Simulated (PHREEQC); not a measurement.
0.05 g of hydrous ferric oxide (600 m²/g; 0.2 weak and 0.005 strong sites per Fe, Dzombak-Morel constants, diffuse double layer) in 1 kg of water with 0.3 mol/kgw of an inert sodium salt and 4.3e-05 mol CdCl2 and 3.2e-05 mol MgCl2, at 25 °C; the pH is set by adding NaOH or the inert anion's acid. O2 is buffered at 0.21 atm. The system is closed to CO2. Precipitation was switched off in this run.

The series has 13 steps of pH, from 4 to 10.

Equilibrium calculation in PHREEQC: ion-association model, wateq4f.dat.

### Question
Near which pH is half of the Cd sorbed, and on which side is more sorbed?

### Answer
Near pH 8.0, with more sorbed at higher pH.

### Question
At which pH does the surface charge pass through zero?

### Answer
Near pH 9.4.
